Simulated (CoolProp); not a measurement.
Model: reference Helmholtz-energy equation of state, Akasaka 2012, in CoolProp.

Task: Give the vapour pressure (MPa), liquid density (kg/m³), vapour density (kg/m³), liquid cp (kJ/(kg K)) of saturated CF3OCH3 (HFE-143m) at 288.2, 294.8 K.

Result: 
```tsv
T (K)	p (MPa)	liquid density (kg/m³)	vapour density (kg/m³)	liquid cp (kJ/(kg K))
288.2	0.425	1120	20.3	1.44
294.8	0.520	1100	24.8	1.46
```
